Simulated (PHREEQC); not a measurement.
Part of a PHREEQC output (ion-association model, wateq4f.dat) (species under 1e-09 mol/kgw left out):

```
Initial solution 1.

-----------------------------Solution composition------------------------------

	Elements           Molality       Moles

	As(5)             1.600e-04   1.600e-04
	Na                2.060e-04   2.060e-04
	P                 1.700e-04   1.700e-04

----------------------------Description of solution----------------------------

                                       pH  =   3.937      Charge balance
                                       pe  =   4.000
                        Activity of water  =   1.000
                 Ionic strength (mol/kgw)  =   3.241e-04
                       Mass of water (kg)  =   1.000e+00
                 Total alkalinity (eq/kg)  =  -1.240e-04
                       Temperature (°C)  =  25.00
                  Electrical balance (eq)  =   1.701e-17
 Percent error, 100*(Cat-|An|)/(Cat+|An|)  =   0.00
                               Iterations  =   8
                                  Total H  = 1.110132e+02
                                  Total O  = 5.550754e+01

----------------------------Distribution of species----------------------------

                                               Log       Log       Log    mole V
   Species          Molality    Activity  Molality  Activity     Gamma  cm³/mol

   H+              1.179e-04   1.155e-04    -3.929    -3.937    -0.009      0.00
   H2O             5.551e+01   1.000e+00     1.744    -0.000     0.000     18.07
As(5)         1.600e-04
   H2AsO4-         1.564e-04   1.532e-04    -3.806    -3.815    -0.009     (0)
   H3AsO4          3.531e-06   3.531e-06    -5.452    -5.452     0.000     (0)
   HAsO4-2         9.962e-08   9.172e-08    -7.002    -7.038    -0.036     (0)
Na            2.060e-04
   Na+             2.060e-04   2.018e-04    -3.686    -3.695    -0.009     (0)
P             1.700e-04
   H2PO4-          1.671e-04   1.637e-04    -3.777    -3.786    -0.009     (0)
   H3PO4           2.785e-06   2.785e-06    -5.555    -5.555     0.000     (0)
   HPO4-2          9.552e-08   8.799e-08    -7.020    -7.056    -0.036     (0)

------------------------------Saturation indices-------------------------------

  Phase               SI** log IAP   log K(298 K,   1 atm)

  As2O5(cr)       -19.13    -10.90    8.23  As2O5
  H2(g)           -15.87    -19.02   -3.15  H2
  H2O(g)           -1.51     -0.00    1.51  H2O
  O2(g)           -51.44    -54.33   -2.89  O2

**For a gas, SI = log10(fugacity). Fugacity = pressure * phi / 1 atm.
  For ideal gases, phi = 1.
```

Q: What share of the As does its main species hold, and what mean charge does dissolved As carry?

A: H2AsO4- holds 98 % of the As; over all its species the charge per As is -0.98.

Precipitation was switched off in this run. H3PO4, which wateq4f.dat lacks, is added to it with the constant of phreeqc.dat. Rows of some solids may be left out of the saturation table. The pe isn't typed and stays at its default of 4, so the indices of metals, sulfur and redox gases mean little.
